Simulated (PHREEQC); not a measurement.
A solution holds 0.0037 mol/kgw KOH, 0.047 mol/kgw NaAlO2 and 0.0042 mol/kgw K2CO3, at 75 °C. Closed to the air; pH follows from the charge balance.

The numbers come from PHREEQC with the ion-association model, phreeqc.dat.

Q: Give the saturation index SI = log(IAP/K) of Gibbsite (Al(OH)3), Al(OH)3(a) (Al(OH)3), before anything precipitates. Which could form?

A: Gibbsite +0.95; Al(OH)3(a) -1.35. Supersaturated: Gibbsite. (pH 10.20.)

Away from 25 °C the constants follow the database's enthalpies or fits; those with neither stay at their 25 °C values.
